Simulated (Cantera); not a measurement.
A freely propagating, adiabatic, planar premixed flame of CH4 : H2 : O2 : N2 : H2O = 1 : 0.25 : 2.53 : 6.83 : 0.99 (molar parts), unburnt at 323 K and 1.01 bar; mixture-averaged transport, grid criteria slope 0.08 and curve 0.16, no radiation.

Cantera simulation using GRI-Mech 3.0 (53 species, 325 reactions); the numbers are that mechanism's predictions, not measurements. Burning velocities carry a grid error of a few per cent, more on coarse grids.

x: mole fraction of selected species; z is measured from the peak of heat release.

```json
[
 {"z (mm)": "-1.12", "T (K)": "323", "u (m/s)": "0.531", "x CH4": "0.0862", "x H2": "0.0215", "x O2": "0.218", "x H2O2": "<1e-8", "x CH2O": "<1e-8", "x C2H": "<1e-8"},
 {"z (mm)": "-0.746", "T (K)": "324", "u (m/s)": "0.532", "x CH4": "0.0862", "x H2": "0.0214", "x O2": "0.218", "x H2O2": "?", "x CH2O": "2.66e-7", "x C2H": "<1e-8"},
 {"z (mm)": "-0.560", "T (K)": "328", "u (m/s)": "0.539", "x CH4": "0.0859", "x H2": "0.0213", "x O2": "0.218", "x H2O2": "?", "x CH2O": "1.99e-6", "x C2H": "<1e-8"},
 {"z (mm)": "-0.373", "T (K)": "374", "u (m/s)": "0.615", "x CH4": "0.0835", "x H2": "0.0209", "x O2": "0.215", "x H2O2": "?", "x CH2O": "4.16e-5", "x C2H": "<1e-8"},
 {"z (mm)": "-0.187", "T (K)": "799", "u (m/s)": "1.33", "x CH4": "0.0612", "x H2": "0.0204", "x O2": "0.183", "x H2O2": "?", "x CH2O": "0.000704", "x C2H": "<1e-8"},
 {"z (mm)": "-0.0933", "T (K)": "1244", "u (m/s)": "2.08", "x CH4": "0.0348", "x H2": "0.0200", "x O2": "0.141", "x H2O2": "?", "x CH2O": "0.00106", "x C2H": "<1e-8"},
 {"z (mm)": "0", "T (K)": "1652", "u (m/s)": "2.78", "x CH4": "0.00861", "x H2": "0.0178", "x O2": "0.0911", "x H2O2": "?", "x CH2O": "0.000677", "x C2H": "3.79e-8"},
 {"z (mm)": "0.0933", "T (K)": "1827", "u (m/s)": "3.06", "x CH4": "0.000611", "x H2": "0.0130", "x O2": "0.0621", "x H2O2": "?", "x CH2O": "0.000102", "x C2H": "3.15e-8"},
 {"z (mm)": "0.187", "T (K)": "1891", "u (m/s)": "3.16", "x CH4": "2.21e-5", "x H2": "0.0107", "x O2": "0.0523", "x H2O2": "?", "x CH2O": "4.72e-6", "x C2H": "<1e-8"},
 {"z (mm)": "0.373", "T (K)": "1968", "u (m/s)": "3.26", "x CH4": "4.09e-8", "x H2": "0.00935", "x O2": "0.0464", "x H2O2": "?", "x CH2O": "1.04e-8", "x C2H": "<1e-8"},
 {"z (mm)": "0.746", "T (K)": "2056", "u (m/s)": "3.39", "x CH4": "<1e-8", "x H2": "0.00729", "x O2": "0.0424", "x H2O2": "?", "x CH2O": "<1e-8", "x C2H": "<1e-8"},
 {"z (mm)": "1.49", "T (K)": "2134", "u (m/s)": "3.50", "x CH4": "<1e-8", "x H2": "0.00473", "x O2": "0.0395", "x H2O2": "?", "x CH2O": "<1e-8", "x C2H": "<1e-8"},
 {"z (mm)": "2.98", "T (K)": "2186", "u (m/s)": "3.57", "x CH4": "<1e-8", "x H2": "0.00286", "x O2": "0.0376", "x H2O2": "?", "x CH2O": "<1e-8", "x C2H": "<1e-8"}
]
```

**Question.** Some entries are withheld; supply them.

**Answer.** 
- -0.746, x H2O2: 1.48e-7
- -0.560, x H2O2: 8.52e-7
- -0.373, x H2O2: 9.09e-6
- -0.187, x H2O2: 4.15e-5
- -0.0933, x H2O2: 2.57e-5
- 0, x H2O2: 2.09e-6
- 0.0933, x H2O2: 7.89e-7
- 0.187, x H2O2: 6.34e-7
- 0.373, x H2O2: 4.87e-7
- 0.746, x H2O2: 3.45e-7
- 1.49, x H2O2: 2.46e-7
- 2.98, x H2O2: 2.00e-7
